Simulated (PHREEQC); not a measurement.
Part of a PHREEQC output (ion-association model, wateq4f.dat) (species under 1e-09 mol/kgw left out):

```
Initial solution 1.

-----------------------------Solution composition------------------------------

	Elements           Molality       Moles

	B                 6.660e-06   6.660e-06
	Ca                4.366e-03   4.366e-03
	Cl                7.108e-04   7.108e-04
	K                 1.233e-03   1.233e-03
	Mg                4.854e-04   4.854e-04
	Na                1.183e-02   1.183e-02
	Ni                7.154e-05   7.154e-05
	S(6)              1.614e-02   1.614e-02

----------------------------Description of solution----------------------------

                                       pH  =   2.030
                                       pe  =   9.300
                        Activity of water  =   0.999
                 Ionic strength (mol/kgw)  =   3.999e-02
                       Mass of water (kg)  =   1.000e+00
                 Total alkalinity (eq/kg)  =  -1.586e-02
                       Temperature (°C)  =  25.00
                  Electrical balance (eq)  =   5.788e-03
 Percent error, 100*(Cat-|An|)/(Cat+|An|)  =  10.56
                               Iterations  =   5
                                  Total H  = 1.110283e+02
                                  Total O  = 5.557078e+01

----------------------------Distribution of species----------------------------

                                               Log       Log       Log    mole V
   Species          Molality    Activity  Molality  Activity     Gamma  cm³/mol

   H+              1.082e-02   9.333e-03    -1.966    -2.030    -0.064      0.00
   H2O             5.551e+01   9.993e-01     1.744    -0.000     0.000     18.07
B             6.660e-06
   H3BO3           6.660e-06   6.722e-06    -5.176    -5.172     0.004     (0)
Ca            4.366e-03
   Ca+2            2.949e-03   1.476e-03    -2.530    -2.831    -0.300     (0)
   CaSO4           1.329e-03   1.342e-03    -2.876    -2.872     0.004     (0)
   CaHSO4+         8.796e-05   7.335e-05    -4.056    -4.135    -0.079     (0)
Cl            7.108e-04
   Cl-             7.108e-04   5.880e-04    -3.148    -3.231    -0.082     (0)
   NiCl+           4.295e-08   3.582e-08    -7.367    -7.446    -0.079     (0)
K             1.233e-03
   K+              1.195e-03   9.887e-04    -2.923    -3.005    -0.082     (0)
   KSO4-           3.763e-05   3.164e-05    -4.424    -4.500    -0.075     (0)
Mg            4.854e-04
   Mg+2            3.151e-04   1.610e-04    -3.502    -3.793    -0.292     (0)
   MgSO4           1.703e-04   1.719e-04    -3.769    -3.765     0.004     (0)
Na            1.183e-02
   Na+             1.157e-02   9.672e-03    -1.937    -2.014    -0.078     (0)
   NaSO4-          2.626e-04   2.208e-04    -3.581    -3.656    -0.075     (0)
Ni            7.154e-05
   Ni+2            5.014e-05   2.425e-05    -4.300    -4.615    -0.316     (0)
   NiSO4           2.134e-05   2.154e-05    -4.671    -4.667     0.004     (0)
   NiCl+           4.295e-08   3.582e-08    -7.367    -7.446    -0.079     (0)
   Ni(SO4)2-2      1.089e-08   5.268e-09    -7.963    -8.278    -0.316     (0)
S(6)          1.614e-02
   SO4-2           9.272e-03   4.555e-03    -2.033    -2.342    -0.309     (0)
   HSO4-           4.954e-03   4.133e-03    -2.305    -2.384    -0.079     (0)
   CaSO4           1.329e-03   1.342e-03    -2.876    -2.872     0.004     (0)
   NaSO4-          2.626e-04   2.208e-04    -3.581    -3.656    -0.075     (0)
   MgSO4           1.703e-04   1.719e-04    -3.769    -3.765     0.004     (0)
   CaHSO4+         8.796e-05   7.335e-05    -4.056    -4.135    -0.079     (0)
   KSO4-           3.763e-05   3.164e-05    -4.424    -4.500    -0.075     (0)
   NiSO4           2.134e-05   2.154e-05    -4.671    -4.667     0.004     (0)
   Ni(SO4)2-2      1.089e-08   5.268e-09    -7.963    -8.278    -0.316     (0)

------------------------------Saturation indices-------------------------------

  Phase               SI** log IAP   log K(298 K,   1 atm)

  Brucite         -16.57      0.27   16.84  Mg(OH)2
  Bunsenite       -13.01     -0.56   12.45  NiO
  Epsomite         -4.00     -6.14   -2.14  MgSO4:7H2O
  Gypsum           -0.59     -5.17   -4.58  CaSO4:2H2O
  H2(g)           -22.66    -25.81   -3.15  H2
  H2O(g)           -1.51     -0.00    1.51  H2O
  Halite           -6.83     -5.25    1.58  NaCl
  Mirabilite       -5.26     -6.37   -1.11  Na2SO4:10H2O
  Morenosite       -4.60     -6.96   -2.36  NiSO4:7H2O
  Ni(OH)2         -11.36     -0.56   10.80  Ni(OH)2
  Ni4(OH)6SO4     -40.62     -8.62   32.00  Ni4(OH)6SO4
  O2(g)           -37.87    -40.76   -2.89  O2
  Portlandite     -21.57      1.23   22.80  Ca(OH)2
  Retgersite       -4.92     -6.96   -2.04  NiSO4:6H2O
  Thenardite       -6.19     -6.37   -0.18  Na2SO4

**For a gas, SI = log10(fugacity). Fugacity = pressure * phi / 1 atm.
  For ideal gases, phi = 1.
```

Task: What share of the Ca does its main species hold, and what mean charge does dissolved Ca carry?

Result: Ca+2 holds 68 % of the Ca; over all its species the charge per Ca is 1.37.

This is a speciation only: nothing precipitates in the calculation. Complexes and solids missing from the database can't appear. Rows of some solids may be left out of the saturation table.
